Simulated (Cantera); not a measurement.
A Cantera script and what it prints.

```python
import numpy as np
import cantera as ct

gas_names = """
    C CCL CCL2 CCL3 CCL4 CH CHCL CHCL3 CH2 CH2CL2 CH3 CH3CL CH4 C2 C2CL2 C2CL4 C2CL6 C2H C2HCL
    C2H2,acetylene C2H2,vinylidene C2H3,vinyl C2H4 C2H5 C2H6 C3 C3H3,propargyl C3H4,allene C3H4,propyne
    C3H4,cyclo- C3H5,allyl C3H6,propylene C3H6,cyclo- C3H7,n-propyl C3H7,i-propyl C3H8 C4 C4H2
    C4H4,1,3-cyclo- C4H6,butadiene C4H6,2-butyne C4H6,cyclo- C4H8,1-butene C4H8,cis2-buten
    C4H8,tr2-butene C4H8,isobutene C4H8,cyclo- C4H9,n-butyl C4H9,i-butyl C4H9,s-butyl C4H9,t-butyl
    C4H10,isobutane C4H10,n-butane C5 C5H6,1,3cyclo- C5H8,cyclo- C5H10,1-pentene C5H10,cyclo-
    C5H11,pentyl C5H11,t-pentyl C5H12,n-pentane C5H12,i-pentane CH3C(CH3)2CH3 C6H2 C6H5,phenyl C6H6
    C6H10,cyclo- C6H12,1-hexene C6H12,cyclo- C6H13,n-hexyl C7H7,benzyl C7H8 C7H14,1-heptene
    C7H15,n-heptyl C7H16,n-heptane C8H8,styrene C8H10,ethylbenz C8H16,1-octene C8H17,n-octyl
    C8H18,isooctane C8H18,n-octane C9H19,n-nonyl C10H8,naphthale C10H21,n-decyl C12H9,o-bipheny
    C12H10,bipheny CL CL2 H HCL H2 Si SiC SiC2 SiC4H12 SiCL SiCL2 SiCL3 SiCL4 SiH SiHCL3 SiH2 SiH2CL2
    SiH3 SiH3CL SiH4 Si2 Si2C Si3
""".split()
cond_names = """
    C(gr) C6H6(L) C7H8(L) C8H18(L),n-octa Si(cr) Si(L) SiC(b)
""".split()


def load(file, names, dense=False):
    # The tables refer to 1 bar. Condensed volumes are neglected.
    table = {s.name: s for s in ct.Species.list_from_file(file)}
    out = []
    for n in names:
        d = dict(table[n].input_data)
        d["thermo"] = dict(d["thermo"], **{"reference-pressure": 1e5})
        if dense:
            d["equation-of-state"] = {"model": "constant-volume", "density": "1e6 g/cm^3"}
        out.append(ct.Species.from_dict(d))
    return out


gas = ct.Solution(thermo="ideal-gas", species=load("nasa_gas.yaml", gas_names))
cond = {s.name: ct.Solution(thermo="fixed-stoichiometry", species=[s], name=s.name)
        for s in load("nasa_condensed.yaml", cond_names, dense=True)}
atoms = {
    'SiHCl3': {'Si': 1, 'H': 1, 'CL': 3},
    'C2H2': {'C': 2, 'H': 2},
    'H2': {'H': 2},
}
top_T = {'C(gr)': 4500, 'SiC(b)': 3050}  # K; cautious upper limits of use, not melting points


def equilibrate(T, P, feed):
    n = {}
    for name, mol in feed.items():
        for a, k in atoms[name].items():
            n[a] = n.get(a, 0.0) + k * mol
    gas.TPX = T, P, n
    mass = sum(n.values()) * gas.mean_molecular_weight
    gas.equilibrate("TP")
    valid = [c for c in cond.values() if c.min_temp <= T <= top_T.get(c.name, c.max_temp)]
    mix = ct.Mixture([(gas, mass / gas.mean_molecular_weight)] + [(c, 0.0) for c in valid])
    mix.T, mix.P = T, P
    mix.equilibrate("TP", solver="gibbs", rtol=1e-10, max_steps=50000)
    return mix


results = []
feed = {'SiHCl3': 1, 'C2H2': 0.013, 'H2': 25}  # mol
P = 19000  # Pa
for T in [948, 1048, 1148, 1248, 1348, 1448, 1548]:
    mix = equilibrate(T, P, feed)
    results.append((T, P, feed, dict(zip(mix.species_names, mix.species_moles))))
    x = sorted(zip(gas.X, gas.species_names), reverse=True)
    print(f"T = {T:g} K  P = {P:g} Pa  gas = {mix.phase_moles(0):.4g} mol")
    print("   x: " + "  ".join(f"{s} {v:.3e}" for v, s in x if v > 0.0001))
    print("   condensed (mol): " + ("  ".join(f"{mix.phase(i).name} {mix.phase_moles(i):.4g}"
          for i in range(1, mix.n_phases) if mix.phase_moles(i) > 1e-12) or "none"))
```

Result:

```
T = 948 K  P = 19000 Pa  gas = 26.23 mol
   x: H2 9.628e-01  SiCL4 1.819e-02  SiHCL3 1.070e-02  HCL 7.370e-03  SiH2CL2 6.373e-04  SiCL3 2.149e-04
   condensed (mol): Si(cr) 0.1913  SiC(b) 0.02581
T = 1048 K  P = 19000 Pa  gas = 26.31 mol
   x: H2 9.558e-01  HCL 1.674e-02  SiCL4 1.614e-02  SiHCL3 9.428e-03  SiCL3 6.933e-04  SiH2CL2 6.265e-04  SiCL2 5.457e-04
   condensed (mol): Si(cr) 0.252  SiC(b) 0.02584
T = 1148 K  P = 19000 Pa  gas = 26.45 mol
   x: H2 9.444e-01  HCL 3.136e-02  SiCL4 1.231e-02  SiHCL3 7.436e-03  SiCL2 2.285e-03  SiCL3 1.596e-03  SiH2CL2 5.627e-04
   condensed (mol): Si(cr) 0.3339  SiC(b) 0.02587
T = 1248 K  P = 19000 Pa  gas = 26.65 mol
   x: H2 9.300e-01  HCL 4.874e-02  SiCL4 7.079e-03  SiCL2 6.412e-03  SiHCL3 4.757e-03  SiCL3 2.508e-03  SiH2CL2 4.343e-04
   condensed (mol): Si(cr) 0.409  SiC(b) 0.02589
T = 1348 K  P = 19000 Pa  gas = 26.84 mol
   x: H2 9.179e-01  HCL 6.245e-02  SiCL2 1.192e-02  SiCL4 2.671e-03  SiCL3 2.518e-03  SiHCL3 2.228e-03  SiH2CL2 2.708e-04
   condensed (mol): Si(cr) 0.4475  SiC(b) 0.02591
T = 1448 K  P = 19000 Pa  gas = 26.94 mol
   x: H2 9.120e-01  HCL 6.866e-02  SiCL2 1.591e-02  SiCL3 1.758e-03  SiHCL3 8.107e-04  SiCL4 7.135e-04  SiH2CL2 1.425e-04
   condensed (mol): Si(cr) 0.4528  SiC(b) 0.02592
T = 1548 K  P = 19000 Pa  gas = 26.99 mol
   x: H2 9.101e-01  HCL 7.021e-02  SiCL2 1.802e-02  SiCL3 1.068e-03  SiHCL3 2.806e-04  SiCL4 1.772e-04
   condensed (mol): Si(cr) 0.4442  SiC(b) 0.02592
```

Cantera equilibrium calculation (NASA polynomials, part measured and part estimated; ideal gas, pure solids and liquids). Mutual solubility and eutectic melting of coexisting phases are not modelled. The tables' values for SiCl3 are old estimates; treat these amounts as uncertain.
